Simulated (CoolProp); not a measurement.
A single-stage vapour-compression cycle with the fluid: evaporating at 242.15 K (dew point), condensing at 305.15 K (bubble point), superheat 10 K, subcooling 2 K, compressor efficiency 0.8, no pressure losses. The same conditions are run with several fluids, on thermodynamics alone (safety and materials aside).

The numbers come from the reference Helmholtz-energy equation of state of each fluid (R124: de Vries 1995; propylene: Lemmon 2013; R1123: Akasaka 2020; isobutene: Lemmon 2005; propane: Lemmon 2009; R236FA: Pan 2012) in CoolProp.

| fluid | cooling COP | pressure ratio | discharge temperature (K) | refrigerating effect (kJ/kg) | volumetric capacity (kJ/m³) |
|---|---|---|---|---|---|
| R124 | 2.33 | 11.2 | 328.6 | [?] | 323 |
| propylene | 2.29 | 6.72 | 346.6 | 284 | 1220 |
| R1123 | 2.01 | 6.51 | 343.0 | 119 | 1950 |
| isobutene | 2.43 | 10.6 | 334.6 | 290 | 281 |
| propane | 2.29 | 7.02 | 337.6 | 276 | [?] |
| R236FA | 2.26 | [?] | 318.4 | 108 | 196 |

Question: What belongs in the gaps?

Answer: 
- R124, refrigerating effect (kJ/kg): 115
- propane, volumetric capacity (kJ/m³): 979
- R236FA, pressure ratio: 13.9
